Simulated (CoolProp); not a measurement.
Diethyl ether at 298.15 K and 0.059 MPa is compressed adiabatically to 0.422 MPa with isentropic efficiency 0.9. Each further row changes one setting.

Values from CoolProp's reference Helmholtz-energy equation of state, Thol 2014.

```
case             work (kJ/kg)  final temperature (K)                       final phase  final density (kg/m³)
---------------  ------------  ---------------------  --------------------------------  ---------------------
as stated                73.0                  355.0  two-phase, vapour fraction 0.965                   12.5
efficiency 1             65.7                  355.0  two-phase, vapour fraction 0.942                   12.8
efficiency 0.65           101                  363.5                               gas                   11.6
```
